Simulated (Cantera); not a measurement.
A Cantera script and its output.

```python
import numpy as np
import cantera as ct

gas = ct.Solution("gri30.yaml")
gas.TPX = 650, 100000, {'C2H6': 1, 'O2': 3.72, 'N2': 14}
flame = ct.FreeFlame(gas, width=0.04)
flame.set_refine_criteria(ratio=3, slope=0.08, curve=0.16)
flame.transport_model = "mixture-averaged"
flame.solve(loglevel=0, auto=True)
z, T = flame.grid, flame.T
thick = (T[-1] - T[0]) / np.gradient(T, z).max()
show = ['C2H6', 'O2', 'CH2CO', 'H', 'HCN', 'CH3']
print(f"laminar burning velocity  {flame.velocity[0] * 100:.3f} cm/s")
print(f"burnt temperature         {T[-1]:.1f} K")
print(f"thermal thickness         {thick * 1e3:.4f} mm")
print(f"grid points               {len(z)}")
z0 = z[flame.heat_release_rate.argmax()]
print(f"{'z/mm':>9s}{'T/K':>9s}{'u/(m/s)':>9s}" + "".join(f"{s:>11s}" for s in show))
rows = []
for k in (-3, -2, -1.5, -1, -0.5, -0.25, 0, 0.25, 0.5, 1, 2, 4, 8):
    zz = z0 + k * thick
    rows.append([k * thick, np.interp(zz, z, T), np.interp(zz, z, flame.velocity),
                 *(np.interp(zz, z, flame.X[gas.species_index(s)]) for s in show)])
    print(f"{rows[-1][0] * 1e3:9.3f}{rows[-1][1]:9.1f}{rows[-1][2]:9.3f}" + "".join(f"{x:11.3e}" for x in rows[-1][3:]))
```

Output:

```
laminar burning velocity  159.176 cm/s
burnt temperature         2400.5 K
thermal thickness         0.2852 mm
grid points               149
     z/mm      T/K  u/(m/s)       C2H6         O2      CH2CO          H        HCN        CH3
   -0.856    650.1    1.593  5.337e-02  1.985e-01  5.672e-09  2.111e-13  4.200e-11  1.542e-09
   -0.570    651.9    1.601  5.326e-02  1.980e-01  1.694e-07  1.274e-10  9.460e-10  2.412e-08
   -0.428    657.5    1.618  5.306e-02  1.971e-01  9.251e-07  4.011e-09  4.473e-09  1.177e-07
   -0.285    695.7    1.723  5.200e-02  1.929e-01  1.041e-05  3.593e-07  3.855e-08  2.182e-06
   -0.143   1001.1    2.534  3.938e-02  1.638e-01  2.229e-04  4.559e-05  5.212e-07  3.870e-04
   -0.071   1390.6    3.599  1.799e-02  1.245e-01  7.502e-04  5.508e-04  1.525e-06  2.698e-03
    0.000   1776.1    4.682  1.397e-03  7.810e-02  9.059e-04  3.509e-03  3.294e-06  2.473e-03
    0.071   1935.5    5.117  6.855e-06  5.019e-02  2.113e-04  7.176e-03  3.003e-06  2.070e-04
    0.143   1979.5    5.216  6.595e-09  3.925e-02  1.613e-05  9.019e-03  1.299e-06  9.490e-06
    0.285   2028.1    5.311  1.330e-13  3.272e-02  9.551e-08  9.634e-03  1.773e-07  4.722e-08
    0.570   2092.7    5.448  4.826e-19  2.912e-02  3.162e-11  8.374e-03  4.981e-09  1.277e-11
    1.141   2172.7    5.626  3.397e-26  2.634e-02  1.023e-16  5.926e-03  1.494e-11  1.184e-15
    2.282   2257.8    5.814  4.172e-29  2.336e-02  7.666e-19  3.621e-03  5.880e-12  4.750e-16
```

Cantera simulation using GRI-Mech 3.0 (53 species, 325 reactions); the numbers are that mechanism's predictions, not measurements. Burning velocities carry a grid error of a few per cent, more on coarse grids.
